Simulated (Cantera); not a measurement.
Equilibrium for carbon deposition, reforming and gasification: CH₃OH + NH₃

A closed system holds: 1 mol CH₃OH, 0.029 mol NH₃, at 2.40 bar.

Method: chemical equilibrium by Gibbs-energy minimisation in Cantera with the NASA 1993 tables (ideal gas, pure condensed phases). Candidate condensed phases: C, C₆H₆, C₇H₈, C₈H₁₈, H₂O; 169 gas species. Ions and electrons are included (thermal ionisation). Rates play no part.

| T (K) | x H | x H₂ | x CO | x N₂ |
|---|---|---|---|---|
| 2000 | 0.000857 | 0.667 | 0.327 | 0.00465 |
| 2500 | 0.0132 | 0.657 | 0.325 | 0.00460 |
| 3000 | 0.0791 | 0.602 | 0.314 | 0.00444 |
| 3500 | 0.257 | 0.454 | 0.285 | 0.00403 |
| 4000 | 0.508 | 0.244 | 0.244 | 0.00341 |
| 4500 | 0.687 | 0.0947 | 0.214 | 0.00287 |
| 5000 | 0.758 | 0.0334 | 0.199 | 0.00230 |
x: gas mole fraction; nothing condenses.

From 2000 K to 5000 K nothing is condensed. The main C-bearing gas is CO throughout.
